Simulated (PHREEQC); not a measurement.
0.57 g of hydrous ferric oxide (600 m²/g; 0.2 weak and 0.005 strong sites per Fe, Dzombak-Morel constants, diffuse double layer) in 1 kg of water with 0.1 mol/kgw of an inert sodium salt and 1.3e-05 mol/kgw BaCl2 and 6.9e-06 mol/kgw PbCl2, at 25 °C; the pH is set by adding NaOH or the inert anion's acid. Oxygen alone is held at its pressure in air (log pO2 = -0.68). The system is closed to CO2. Precipitation was switched off in this run.

Base run: PHREEQC, ion-association model, wateq4f.dat. Each further column changes one thing. The table gives Ba sorbed (%).

| pH | base | no electrostatic term (-no_edl) | background salt from 0.1 to 0.01 mol/kgw | oxide from 0.57 to 2.8 g/kgw | 0.00019 mol/kgw NaF added |
|---|---|---|---|---|---|
| 4 | 0.0 | 0.2 | 0.0 | 0.0 | 0.0 |
| 4.5 | 0.0 | 0.4 | 0.0 | 0.0 | 0.0 |
| 5.5 | 0.0 | 4.1 | 0.0 | 0.2 | 0.0 |
| 6 | 0.1 | [?] | 0.1 | 0.7 | 0.2 |
| 6.5 | 0.6 | [?] | 0.4 | 3.5 | 0.8 |
| 7.5 | 15.5 | 54.3 | 18.6 | 54.0 | 16.5 |
| 8 | 48.3 | 59.1 | 58.5 | 88.1 | 49.1 |
| 8.5 | 81.8 | [?] | 89.9 | 98.0 | 82.0 |
| 9.5 | 99.2 | 33.4 | 99.8 | 99.9 | 99.2 |
| 10 | 99.8 | 18.0 | 100.0 | 100.0 | 99.8 |

Task: Complete the blanks.

Result: 
- 6, no electrostatic term (-no_edl): 11.1
- 6.5, no electrostatic term (-no_edl): 24.9
- 8.5, no electrostatic term (-no_edl): 57.4
